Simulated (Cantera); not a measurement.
Feed: 1 mol Ti(NMe2)4, 0.93 mol CH4, 13 mol N2, at 2073 K and 1.00 bar.

Cantera equilibrium calculation (NASA polynomials, part measured and part estimated; ideal gas, pure solids and liquids). Candidate condensed phases: C, C6H6, C7H8, C8H18, Ti, TiC, TiN; 93 gas species. The feed counts by its element totals alone. TiC: taken at fixed stoichiometry. Equilibrium is a limit: real reactors are often held back by kinetics, nucleation or transport.

Base state: N2 0.514, H2 0.473, HCN 0.00959, H 0.00181, HNC 0.000620, C2H2 (acetylene) 0.000580, CH4 7.88e-5 (mole fractions); condensed: C(graphite) + TiC(s).

Q: What changes in the equilibrium state with this change: temperature from 2073 K to 1823 K?

A: 
```json
[
 {"species": "N2", "before": "0.514", "after": "0.517"},
 {"species": "H2", "before": "0.473", "after": "0.479"},
 {"species": "HCN", "before": "0.00959", "after": "0.00341"},
 {"species": "H", "before": "0.00181", "after": "0.000300"},
 {"species": "C2H2 (acetylene)", "before": "0.000580", "after": "0.000101"},
 {"species": "C(graphite), mol", "before": "7.60", "after": "7.97"},
 {"species": "TiC(s), mol", "before": "1.00", "after": "0.852"},
 {"species": "TiN(s), mol", "before": "0", "after": "0.148"}
]
```
Mutual solubility and eutectic melting of coexisting phases are not modelled. TiN, TiC: taken at fixed stoichiometry. Condensed phases not in the tables: solid solutions among these carbides, nitrides and lower oxides.

Q: What changes in the equilibrium state with this change: temperature from 2073 K to 1098.15 K?

A: 
```csv
species,before,after
N2,0.514,0.516
H2,0.473,0.476
CH4,7.88e-5,0.00827
HCN,0.00959,1.07e-5
H,0.00181,1.71e-8
C2H2 (acetylene),0.000580,6.08e-9
HNC,0.000620,3.05e-8
NH3,4.17e-6,7.57e-5
"C(graphite), mol",7.60,8.70
"TiC(s), mol",1.00,0
"TiN(s), mol",0,1.00
```
TiN: taken at fixed stoichiometry.

Q: What changes in the equilibrium state with this change: pressure from 1.00 bar to 0.133 bar?

A: 
| species | before | after |
|---|---|---|
| N2 | 0.514 | 0.513 |
| H2 | 0.473 | 0.471 |
| HCN | 0.00959 | 0.00956 |
| H | 0.00181 | 0.00494 |
| CH4 | 7.88e-5 | 1.04e-5 |
| C2H2 (acetylene) | 0.000580 | 0.000577 |
| HNC | 0.000620 | 0.000618 |
| C(graphite), mol | 7.60 | 7.60 |
| TiC(s), mol | 1.00 | 1.000 |
